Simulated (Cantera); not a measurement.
## Reactions in the system Cl-O-Pb

Standard-state values (1 bar) from the NASA 1993 polynomials, evaluated with Cantera. Values are per mole of reaction as written; species without (g) are pure solids or liquids, kept so even where they would boil at 1 bar.

O2(g) + 2 PbCl2 = 4 Cl(g) + 2 PbO(g)

```csv
T (K),ΔH° (kJ),ΔS° (J/K),ΔG° (kJ),log10 K,condensed phases
300,1344.6,663.5,1145.5,-199.44,PbCl2(s)
1423,1220.5,513.7,489.5,-17.97,PbCl2(l)
1448,1218.0,512.0,476.6,-17.19,PbCl2(l)
1473,1215.6,510.3,463.9,-16.45,PbCl2(l)
1498,1213.2,508.7,451.1,-15.73,PbCl2(l)
1523,1210.7,507.1,438.4,-15.04,PbCl2(l)
```

Cl2(g) + PbO = PbCl2 + O(g)

```json
[
 {"T (K)": "300", "ΔH° (kJ)": "109.2", "ΔS° (J/K)": "7.8", "ΔG° (kJ)": "106.9", "log10 K": "-18.61", "condensed phases": "PbO(red), PbCl2(s)"},
 {"T (K)": "1423", "ΔH° (kJ)": "135.4", "ΔS° (J/K)": "50.5", "ΔG° (kJ)": "63.6", "log10 K": "-2.33", "condensed phases": "PbO(l), PbCl2(l)"},
 {"T (K)": "1448", "ΔH° (kJ)": "136.2", "ΔS° (J/K)": "51.0", "ΔG° (kJ)": "62.3", "log10 K": "-2.25", "condensed phases": "PbO(l), PbCl2(l)"},
 {"T (K)": "1473", "ΔH° (kJ)": "136.9", "ΔS° (J/K)": "51.5", "ΔG° (kJ)": "61.0", "log10 K": "-2.16", "condensed phases": "PbO(l), PbCl2(l)"},
 {"T (K)": "1498", "ΔH° (kJ)": "137.6", "ΔS° (J/K)": "52.0", "ΔG° (kJ)": "59.7", "log10 K": "-2.08", "condensed phases": "PbO(l), PbCl2(l)"},
 {"T (K)": "1523", "ΔH° (kJ)": "138.4", "ΔS° (J/K)": "52.5", "ΔG° (kJ)": "58.4", "log10 K": "-2.00", "condensed phases": "PbO(l), PbCl2(l)"}
]
```
